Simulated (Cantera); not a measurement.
Cantera run:

```python
import numpy as np
import cantera as ct

gas_names = """
    C CF CF2 CF3 CF4 CH CHF3 CH2 CH2F2 CH3 CH3F CH4 C2 C2F2 C2F4 C2H C2HF C2H2,acetylene C2H2,vinylidene
    C2H3,vinyl C2H4 C2H5 C2H6 C3 C3H3,propargyl C3H4,allene C3H4,propyne C3H4,cyclo- C3H5,allyl
    C3H6,propylene C3H6,cyclo- C3H7,n-propyl C3H7,i-propyl C3H8 C4 C4H2 C4H4,1,3-cyclo- C4H6,butadiene
    C4H6,2-butyne C4H6,cyclo- C4H8,1-butene C4H8,cis2-buten C4H8,tr2-butene C4H8,isobutene C4H8,cyclo-
    C4H9,n-butyl C4H9,i-butyl C4H9,s-butyl C4H9,t-butyl C4H10,isobutane C4H10,n-butane C5 C5H6,1,3cyclo-
    C5H8,cyclo- C5H10,1-pentene C5H10,cyclo- C5H11,pentyl C5H11,t-pentyl C5H12,n-pentane C5H12,i-pentane
    CH3C(CH3)2CH3 C6H2 C6H5,phenyl C6H6 C6H10,cyclo- C6H12,1-hexene C6H12,cyclo- C6H13,n-hexyl
    C7H7,benzyl C7H8 C7H14,1-heptene C7H15,n-heptyl C7H16,n-heptane C8H8,styrene C8H10,ethylbenz
    C8H16,1-octene C8H17,n-octyl C8H18,isooctane C8H18,n-octane C9H19,n-nonyl C10H8,naphthale
    C10H21,n-decyl C12H9,o-bipheny C12H10,bipheny F F2 H HF H2 H2F2 H3F3 H4F4 H5F5 H6F6 H7F7
""".split()
cond_names = """
    C(gr) C6H6(L) C7H8(L) C8H18(L),n-octa
""".split()


def load(file, names, dense=False):
    # The tables refer to 1 bar. Condensed volumes are neglected.
    table = {s.name: s for s in ct.Species.list_from_file(file)}
    out = []
    for n in names:
        d = dict(table[n].input_data)
        d["thermo"] = dict(d["thermo"], **{"reference-pressure": 1e5})
        if dense:
            d["equation-of-state"] = {"model": "constant-volume", "density": "1e6 g/cm^3"}
        out.append(ct.Species.from_dict(d))
    return out


gas = ct.Solution(thermo="ideal-gas", species=load("nasa_gas.yaml", gas_names))
cond = {s.name: ct.Solution(thermo="fixed-stoichiometry", species=[s], name=s.name)
        for s in load("nasa_condensed.yaml", cond_names, dense=True)}
atoms = {
    'c-C4F8': {'C': 4, 'F': 8},
    'H2': {'H': 2},
}
top_T = {'C(gr)': 4500}  # K; cautious upper limits of use, not melting points


def equilibrate(T, P, feed):
    n = {}
    for name, mol in feed.items():
        for a, k in atoms[name].items():
            n[a] = n.get(a, 0.0) + k * mol
    gas.TPX = T, P, n
    mass = sum(n.values()) * gas.mean_molecular_weight
    gas.equilibrate("TP")
    valid = [c for c in cond.values() if c.min_temp <= T <= top_T.get(c.name, c.max_temp)]
    mix = ct.Mixture([(gas, mass / gas.mean_molecular_weight)] + [(c, 0.0) for c in valid])
    mix.T, mix.P = T, P
    mix.equilibrate("TP", solver="gibbs", rtol=1e-10, max_steps=50000)
    return mix


results = []
feed = {'c-C4F8': 1, 'H2': 0.15}  # mol
P = 10000  # Pa
for T in [1723, 1798, 1873, 1948, 2023, 2098, 2173, 2248, 2323, 2398, 2473, 2548, 2623]:
    mix = equilibrate(T, P, feed)
    results.append((T, P, feed, dict(zip(mix.species_names, mix.species_moles))))
    x = sorted(zip(gas.X, gas.species_names), reverse=True)
    print(f"T = {T:g} K  P = {P:g} Pa  gas = {mix.phase_moles(0):.4g} mol")
    print("   x: " + "  ".join(f"{s} {v:.3e}" for v, s in x if v > 0.001))
    print("   condensed (mol): " + ("  ".join(f"{mix.phase(i).name} {mix.phase_moles(i):.4g}"
          for i in range(1, mix.n_phases) if mix.phase_moles(i) > 1e-12) or "none"))
```

Result:

```
T = 1723 K  P = 10000 Pa  gas = 2.228 mol
   x: CF4 8.623e-01  HF 1.346e-01  CF2 2.259e-03
   condensed (mol): C(gr) 2.072
T = 1798 K  P = 10000 Pa  gas = 2.232 mol
   x: CF4 8.588e-01  HF 1.344e-01  CF2 5.054e-03  CF3 1.006e-03
   condensed (mol): C(gr) 2.069
T = 1873 K  P = 10000 Pa  gas = 2.241 mol
   x: CF4 8.520e-01  HF 1.339e-01  CF2 1.056e-02  CF3 1.829e-03  F 1.676e-03
   condensed (mol): C(gr) 2.063
T = 1948 K  P = 10000 Pa  gas = 2.256 mol
   x: CF4 8.395e-01  HF 1.330e-01  CF2 2.075e-02  F 3.655e-03  CF3 3.156e-03
   condensed (mol): C(gr) 2.052
T = 2023 K  P = 10000 Pa  gas = 2.285 mol
   x: CF4 8.175e-01  HF 1.313e-01  CF2 3.848e-02  F 7.503e-03  CF3 5.176e-03
   condensed (mol): C(gr) 2.032
T = 2098 K  P = 10000 Pa  gas = 2.334 mol
   x: CF4 7.813e-01  HF 1.285e-01  CF2 6.747e-02  F 1.455e-02  CF3 8.062e-03
   condensed (mol): C(gr) 2
T = 2173 K  P = 10000 Pa  gas = 2.416 mol
   x: CF4 7.251e-01  HF 1.242e-01  CF2 1.118e-01  F 2.675e-02  CF3 1.188e-02
   condensed (mol): C(gr) 1.948
T = 2248 K  P = 10000 Pa  gas = 2.548 mol
   x: CF4 6.439e-01  CF2 1.747e-01  HF 1.177e-01  F 4.665e-02  CF3 1.643e-02
   condensed (mol): C(gr) 1.87
T = 2323 K  P = 10000 Pa  gas = 2.753 mol
   x: CF4 5.361e-01  CF2 2.554e-01  HF 1.090e-01  F 7.708e-02  CF3 2.107e-02  CF 1.397e-03
   condensed (mol): C(gr) 1.759
T = 2398 K  P = 10000 Pa  gas = 3.055 mol
   x: CF4 4.078e-01  CF2 3.462e-01  F 1.203e-01  HF 9.820e-02  CF3 2.463e-02  CF 2.830e-03
   condensed (mol): C(gr) 1.613
T = 2473 K  P = 10000 Pa  gas = 3.466 mol
   x: CF2 4.301e-01  CF4 2.754e-01  F 1.768e-01  HF 8.654e-02  CF3 2.576e-02  CF 5.307e-03
   condensed (mol): C(gr) 1.446
T = 2548 K  P = 10000 Pa  gas = 3.963 mol
   x: CF2 4.858e-01  F 2.437e-01  CF4 1.617e-01  HF 7.569e-02  CF3 2.376e-02  CF 9.198e-03
   condensed (mol): C(gr) 1.302
T = 2623 K  P = 10000 Pa  gas = 4.478 mol
   x: CF2 4.999e-01  F 3.162e-01  CF4 8.254e-02  HF 6.698e-02  CF3 1.937e-02  CF 1.479e-02
   condensed (mol): C(gr) 1.237
```

Method: chemical equilibrium by Gibbs-energy minimisation in Cantera with the NASA 1993 tables (ideal gas, pure condensed phases). The feed counts by its element totals alone. The tables' values for C2F4 are old estimates; treat these amounts as uncertain. Gases not in the tables: C2F6 and larger saturated fluorocarbons.
